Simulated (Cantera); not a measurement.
A Cantera script and what it prints.

```python
import numpy as np
import cantera as ct

gas_names = """
    C CCL CCL2 CCL3 CCL4 CH CHCL CHCL3 CH2 CH2CL2 CH3 CH3CL CH4 C2 C2CL2 C2CL4 C2CL6 C2H C2HCL
    C2H2,acetylene C2H2,vinylidene C2H3,vinyl C2H4 C2H5 C2H6 C3 C3H3,propargyl C3H4,allene C3H4,propyne
    C3H4,cyclo- C3H5,allyl C3H6,propylene C3H6,cyclo- C3H7,n-propyl C3H7,i-propyl C3H8 C4 C4H2
    C4H4,1,3-cyclo- C4H6,butadiene C4H6,2-butyne C4H6,cyclo- C4H8,1-butene C4H8,cis2-buten
    C4H8,tr2-butene C4H8,isobutene C4H8,cyclo- C4H9,n-butyl C4H9,i-butyl C4H9,s-butyl C4H9,t-butyl
    C4H10,isobutane C4H10,n-butane C5 C5H6,1,3cyclo- C5H8,cyclo- C5H10,1-pentene C5H10,cyclo-
    C5H11,pentyl C5H11,t-pentyl C5H12,n-pentane C5H12,i-pentane CH3C(CH3)2CH3 C6H2 C6H5,phenyl C6H6
    C6H10,cyclo- C6H12,1-hexene C6H12,cyclo- C6H13,n-hexyl C7H7,benzyl C7H8 C7H14,1-heptene
    C7H15,n-heptyl C7H16,n-heptane C8H8,styrene C8H10,ethylbenz C8H16,1-octene C8H17,n-octyl
    C8H18,isooctane C8H18,n-octane C9H19,n-nonyl C10H8,naphthale C10H21,n-decyl C12H9,o-bipheny
    C12H10,bipheny CL CL2 H HCL H2 Si SiC SiC2 SiC4H12 SiCL SiCL2 SiCL3 SiCL4 SiH SiHCL3 SiH2 SiH2CL2
    SiH3 SiH3CL SiH4 Si2 Si2C Si3
""".split()
cond_names = """
    C(gr) C6H6(L) C7H8(L) C8H18(L),n-octa Si(cr) Si(L) SiC(b)
""".split()


def load(file, names, dense=False):
    # The tables refer to 1 bar. Condensed volumes are neglected.
    table = {s.name: s for s in ct.Species.list_from_file(file)}
    out = []
    for n in names:
        d = dict(table[n].input_data)
        d["thermo"] = dict(d["thermo"], **{"reference-pressure": 1e5})
        if dense:
            d["equation-of-state"] = {"model": "constant-volume", "density": "1e6 g/cm^3"}
        out.append(ct.Species.from_dict(d))
    return out


gas = ct.Solution(thermo="ideal-gas", species=load("nasa_gas.yaml", gas_names))
cond = {s.name: ct.Solution(thermo="fixed-stoichiometry", species=[s], name=s.name)
        for s in load("nasa_condensed.yaml", cond_names, dense=True)}
atoms = {
    'SiH2Cl2': {'Si': 1, 'H': 2, 'CL': 2},
    'CH4': {'C': 1, 'H': 4},
    'H2': {'H': 2},
}
top_T = {'C(gr)': 4500, 'SiC(b)': 3050}  # K; cautious upper limits of use, not melting points


def equilibrate(T, P, feed):
    n = {}
    for name, mol in feed.items():
        for a, k in atoms[name].items():
            n[a] = n.get(a, 0.0) + k * mol
    gas.TPX = T, P, n
    mass = sum(n.values()) * gas.mean_molecular_weight
    gas.equilibrate("TP")
    valid = [c for c in cond.values() if c.min_temp <= T <= top_T.get(c.name, c.max_temp)]
    mix = ct.Mixture([(gas, mass / gas.mean_molecular_weight)] + [(c, 0.0) for c in valid])
    mix.T, mix.P = T, P
    mix.equilibrate("TP", solver="vcs", rtol=1e-11, max_steps=5000)
    return mix


results = []
feed = {'SiH2Cl2': 1, 'CH4': 1, 'H2': 60}  # mol
T = 975  # K
P = 4800  # Pa
mix = equilibrate(T, P, feed)
results.append((T, P, feed, dict(zip(mix.species_names, mix.species_moles))))
x = sorted(zip(gas.X, gas.species_names), reverse=True)
print(f"T = {T:g} K  P = {P:g} Pa  gas = {mix.phase_moles(0):.4g} mol")
print("   x: " + "  ".join(f"{s} {v:.3e}" for v, s in x if v > 0.0001))
print("   condensed (mol): " + ("  ".join(f"{mix.phase(i).name} {mix.phase_moles(i):.4g}"
      for i in range(1, mix.n_phases) if mix.phase_moles(i) > 1e-12) or "none"))
```

It prints:

```
T = 975 K  P = 4800 Pa  gas = 63.89 mol
   x: H2 9.703e-01  HCL 2.800e-02  CH4 8.667e-04  SiCL4 7.119e-04  SiHCL3 1.410e-04
   condensed (mol): SiC(b) 0.9446
```

These are equilibrium values from Cantera (NASA tables, ideal gas, pure condensed phases), not measurements of a reactor.
